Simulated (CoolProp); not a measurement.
A simple Rankine cycle with R1234ze(Z): condensing at 291.15 K, boiler at 0.519 MPa, turbine inlet 373.3 K, turbine efficiency 0.7, pump efficiency 0.8, no recuperator. Each further row changes one setting.

Computed with CoolProp (reference Helmholtz-energy equation of state, Akasaka 2019).

```csv
case,thermal efficiency (%),net work (kJ/kg),heat in (kJ/kg),turbine exit temperature (K),volume ratio over the turbine
as stated,7.9,21.9,279,342.7,3.67
turbine inlet 393.3 K,?,23.5,?,?,3.65
condensing temperature 283.15 K,?,26.8,289,336.6,4.91
boiler pressure 0.363 MPa,?,16.6,282,351.7,?
turbine efficiency 0.6,6.7,18.8,279,346.1,3.71
```

Complete the blanks.


- turbine inlet 393.3 K, thermal efficiency (%): 7.8
- turbine inlet 393.3 K, heat in (kJ/kg): 300
- turbine inlet 393.3 K, turbine exit temperature (K): 363.1
- condensing temperature 283.15 K, thermal efficiency (%): 9.3
- boiler pressure 0.363 MPa, thermal efficiency (%): 5.9
- boiler pressure 0.363 MPa, volume ratio over the turbine: 2.56
